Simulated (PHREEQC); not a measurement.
Predominance of Mn at 25 °C: total Mn 0.0002 mol/kgw, in an inert sodium salt; pH is set by adding NaOH or an inert acid, and the ionic strength runs from 0.0022 to 0.40 mol/kgw over the map. No CO2 enters from the air. The second axis is log10 of total C(4) in mol/kgw; Mn is present as Mn(2), closed to oxygen. Solids allowed: Rhodochrosite, Pyrochroite. Others were left out.  Each point names the form that holds most of the Mn.

Model: ion-association model, wateq4f.dat, run in PHREEQC.

```
log total C(4) | pH from 2 to 12 in steps of 0.83
    -1 | aaaaabbbbbbbb
 -1.42 | aaaaabbbbbbbb
 -1.83 | aaaaabbbbbbbc
 -2.25 | aaaaabbbbbbbc
 -2.67 | aaaaaabbbbbbc
 -3.08 | aaaaaabbbbbbc
  -3.5 | aaaaaaabbbbbc
 -3.92 | aaaaaaaabbbcc
 -4.33 | aaaaaaaaaaccc
 -4.75 | aaaaaaaaaaccc
 -5.17 | aaaaaaaaaaccc
 -5.58 | aaaaaaaaaaccc
    -6 | aaaaaaaaaaccc
```

Key: a = Mn+2, b = Rhodochrosite (solid), c = Pyrochroite (solid).

Phases and species missing from the database can't appear, and slow reactions may keep a real system off this map.
